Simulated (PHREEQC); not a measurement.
Part of a PHREEQC output (ion-association model, wateq4f.dat) (species under 1e-09 mol/kgw left out):

```
Initial solution 1.

-----------------------------Solution composition------------------------------

	Elements           Molality       Moles

	Ca                3.551e-03   3.551e-03
	Cl                2.940e-03   2.940e-03
	K                 8.818e-04   8.818e-04
	Mg                2.375e-03   2.375e-03
	Na                2.904e-03   2.904e-03
	Pb                8.127e-06   8.127e-06
	S(6)              1.993e-02   1.993e-02

----------------------------Description of solution----------------------------

                                       pH  =   1.870
                                       pe  =   8.600
                        Activity of water  =   0.999
                 Ionic strength (mol/kgw)  =   4.299e-02
                       Mass of water (kg)  =   1.000e+00
                 Total alkalinity (eq/kg)  =  -2.347e-02
                       Temperature (°C)  =  25.00
                  Electrical balance (eq)  =  -3.676e-03
 Percent error, 100*(Cat-|An|)/(Cat+|An|)  =  -6.33
                               Iterations  =   6
                                  Total H  = 1.110359e+02
                                  Total O  = 5.558593e+01

----------------------------Distribution of species----------------------------

                                               Log       Log       Log    mole V
   Species          Molality    Activity  Molality  Activity     Gamma  cm³/mol

   H+              1.569e-02   1.349e-02    -1.804    -1.870    -0.066      0.00
   H2O             5.551e+01   9.992e-01     1.744    -0.000     0.000     18.07
Ca            3.551e-03
   Ca+2            2.341e-03   1.151e-03    -2.631    -2.939    -0.308     (0)
   CaSO4           1.104e-03   1.115e-03    -2.957    -2.953     0.004     (0)
   CaHSO4+         1.062e-04   8.812e-05    -3.974    -4.055    -0.081     (0)
Cl            2.940e-03
   Cl-             2.940e-03   2.419e-03    -2.532    -2.616    -0.085     (0)
   PbCl+           1.858e-07   1.542e-07    -6.731    -6.812    -0.081     (0)
K             8.818e-04
   K+              8.532e-04   7.019e-04    -3.069    -3.154    -0.085     (0)
   KSO4-           2.862e-05   2.395e-05    -4.543    -4.621    -0.077     (0)
Mg            2.375e-03
   Mg+2            1.516e-03   7.615e-04    -2.819    -3.118    -0.299     (0)
   MgSO4           8.585e-04   8.670e-04    -3.066    -3.062     0.004     (0)
Na            2.904e-03
   Na+             2.835e-03   2.359e-03    -2.547    -2.627    -0.080     (0)
   NaSO4-          6.861e-05   5.742e-05    -4.164    -4.241    -0.077     (0)
Pb            8.127e-06
   PbSO4           4.330e-06   4.373e-06    -5.364    -5.359     0.004     (0)
   Pb+2            3.376e-06   1.601e-06    -5.472    -5.796    -0.324     (0)
   Pb(SO4)2-2      2.350e-07   1.115e-07    -6.629    -6.953    -0.324     (0)
   PbCl+           1.858e-07   1.542e-07    -6.731    -6.812    -0.081     (0)
S(6)          1.993e-02
   SO4-2           1.008e-02   4.857e-03    -1.996    -2.314    -0.317     (0)
   HSO4-           7.675e-03   6.370e-03    -2.115    -2.196    -0.081     (0)
   CaSO4           1.104e-03   1.115e-03    -2.957    -2.953     0.004     (0)
   MgSO4           8.585e-04   8.670e-04    -3.066    -3.062     0.004     (0)
   CaHSO4+         1.062e-04   8.812e-05    -3.974    -4.055    -0.081     (0)
   NaSO4-          6.861e-05   5.742e-05    -4.164    -4.241    -0.077     (0)
   KSO4-           2.862e-05   2.395e-05    -4.543    -4.621    -0.077     (0)
   PbSO4           4.330e-06   4.373e-06    -5.364    -5.359     0.004     (0)
   Pb(SO4)2-2      2.350e-07   1.115e-07    -6.629    -6.953    -0.324     (0)

------------------------------Saturation indices-------------------------------

  Phase               SI** log IAP   log K(298 K,   1 atm)

  Anglesite        -0.32     -8.11   -7.79  PbSO4
  Brucite         -16.22      0.62   16.84  Mg(OH)2
  Cotunnite        -6.26    -11.03   -4.77  PbCl2
  Epsomite         -3.29     -5.43   -2.14  MgSO4:7H2O
  Gypsum           -0.67     -5.25   -4.58  CaSO4:2H2O
  H2(g)           -20.94    -24.09   -3.15  H2
  H2O(g)           -1.51     -0.00    1.51  H2O
  Halite           -6.83     -5.24    1.58  NaCl
  Larnakite        -9.89    -10.17   -0.28  PbO:PbSO4
  Litharge        -14.78     -2.06   12.72  PbO
  Massicot        -14.97     -2.06   12.91  PbO
  Minium          -58.92     14.77   73.69  Pb3O4
  Mirabilite       -6.46     -7.57   -1.11  Na2SO4:10H2O
  O2(g)           -41.31    -44.20   -2.89  O2
  Pb(OH)2         -10.21     -2.06    8.15  Pb(OH)2
  Pb2O(OH)2       -30.31     -4.11   26.20  PbO:Pb(OH)2
  Pb2O3           -44.21     16.83   61.04  Pb2O3
  Pb3O2SO4        -22.62    -12.22   10.40  PbSO4:2PbO
  Pb4(OH)6SO4     -35.38    -14.28   21.10  Pb4(OH)6SO4
  Pb4O3SO4        -36.38    -14.28   22.10  PbSO4:3PbO
  PbMetal         -27.27    -23.00    4.27  Pb
  PbO:0.3H2O      -15.04     -2.06   12.98  PbO:0.33H2O
  Plattnerite     -30.42     18.88   49.30  PbO2
  Portlandite     -22.00      0.80   22.80  Ca(OH)2
  Thenardite       -7.39     -7.57   -0.18  Na2SO4

**For a gas, SI = log10(fugacity). Fugacity = pressure * phi / 1 atm.
  For ideal gases, phi = 1.
```

**Question.** What share of the K does its main species hold, and what mean charge does dissolved K carry?

**Answer.** K+ holds 97 % of the K; over all its species the charge per K is 0.94.

This is a speciation only: nothing precipitates in the calculation. Complexes and solids missing from the database can't appear. Rows of some solids may be left out of the saturation table.
